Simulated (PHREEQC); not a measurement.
PHREEQC input (Pitzer model, pitzer.dat):

```
SOLUTION 1
  temp 25
  units mol/kgw
  pH 7 charge
  S(6) 0.021
  Na 0.042
  Si 0.0016
END
```

Output (species under 1e-12 mol/kgw left out):

```
Initial solution 1.

-----------------------------Solution composition------------------------------

	Elements           Molality       Moles

	Na                4.200e-02   4.200e-02
	S(6)              2.100e-02   2.100e-02
	Si                1.600e-03   1.600e-03

----------------------------Description of solution----------------------------

                                       pH  =   6.434      Charge balance
                                       pe  =   4.000
    Specific Conductance (µS/cm,  25°C)  = 4292
                        Density (g/cm³)  =   0.99981
                               Volume (L)  =   1.00333
                        Activity of water  =   0.999
                 Ionic strength (mol/kgw)  =   6.300e-02
                       Mass of water (kg)  =   1.000e+00
                 Total alkalinity (eq/kg)  =   8.307e-18
                       Temperature (°C)  =  25.00
                  Electrical balance (eq)  =  -2.161e-12
 Percent error, 100*(Cat-|An|)/(Cat+|An|)  =  -0.00
                               Iterations  =   8
                         Gamma iterations  =   3
                      Osmotic coefficient  =   0.86930
                         Density of water  =   0.99704
                                  Total H  = 1.110188e+02
                                  Total O  = 5.559662e+01

----------------------------Distribution of species----------------------------

                                                    MacInnes  MacInnes
                                MacInnes       Log       Log       Log    mole V
   Species          Molality    Activity  Molality  Activity     Gamma  cm³/mol

   H+              4.804e-07   3.678e-07    -6.318    -6.434    -0.116      0.00
   OH-             3.445e-08   2.749e-08    -7.463    -7.561    -0.098     -3.83
   H2O             5.551e+01   9.990e-01     1.744    -0.000     0.000     18.07
Na            4.200e-02
   Na+             4.200e-02   3.300e-02    -1.377    -1.481    -0.105     -1.18
S(6)          2.100e-02
   SO4-2           2.100e-02   8.621e-03    -1.678    -2.064    -0.387     15.50
   HSO4-           3.762e-07   3.020e-07    -6.425    -6.520    -0.095     40.48
Si            1.600e-03
   H4SiO4          1.599e-03   1.601e-03    -2.796    -2.796     0.001     52.08
   H3SiO4-         8.221e-07   6.419e-07    -6.085    -6.193    -0.107     28.18

------------------------------Saturation indices-------------------------------

  Phase               SI** log IAP   log K(298 K,   1 atm)

  Chalcedony        0.76     -2.79   -3.55  SiO2
  H2O(g)           -1.50     -0.00    1.50  H2O
  Mirabilite       -3.79     -5.03   -1.24  Na2SO4:10H2O
  Quartz            1.19     -2.79   -3.98  SiO2
  SiO2(a)          -0.13     -2.79   -2.66  SiO2
  Thenardite       -4.73     -5.03   -0.30  Na2SO4

**For a gas, SI = log10(fugacity). Fugacity = pressure * phi / 1 atm.
  For ideal gases, phi = 1.
```

Precipitation was switched off in this run. Rows of some solids may be left out of the saturation table. The pe isn't typed and stays at its default of 4, so the indices of metals, sulfur and redox gases mean little.
